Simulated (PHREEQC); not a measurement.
## Spent oxide etchant: speciation

Dissolve 0.052 mol/kgw HF, 7.2e-05 mol/kgw H2SiF6, 0.011 mol/kgw H3AsO4 and 0.99 mol/kgw HCl at 25 °C. Closed to the air; pH follows from the charge balance.

All values are PHREEQC results (ion-association model, wateq4f.dat), not measurements.

Problem. Give the saturation index SI = log(IAP/K) of Quartz (SiO2), SiO2(a) (SiO2), Chalcedony (SiO2), before anything precipitates. Which could form?

Solution. Quartz -4.62; SiO2(a) -5.89; Chalcedony -5.05. All of them are undersaturated. (pH 0.13.)

The ionic strength is past about 0.7 mol/kgw, beyond the range of this activity model, so the values are rough. wateq4f.dat counts part of the HF as a dimer, H2F2, which phreeqc.dat doesn't know; its constant is uncertain. SiF6-2 is the database's only silicon fluoride.

A positive SI says that a solid can form, not how fast.
